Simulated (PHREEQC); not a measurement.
Consider water at 33 °C with 0.00059 mol NH4Cl, 2.1e-06 mol (NH4)2SiF6 and 0.0024 mol SrBr2 per kg of water. Closed to the air; pH follows from the charge balance.

Equilibrium calculation in PHREEQC: ion-association model, wateq4f.dat.

**Question.** Give the saturation index SI = log(IAP/K) of SiO2(a) (SiO2), Chalcedony (SiO2), Quartz (SiO2), before anything precipitates. Which could form?

**Answer.** SiO2(a) -3.03; Chalcedony -2.22; Quartz -1.81. All of them are undersaturated. (pH 5.12.)

SiF6-2 is the database's only silicon fluoride.
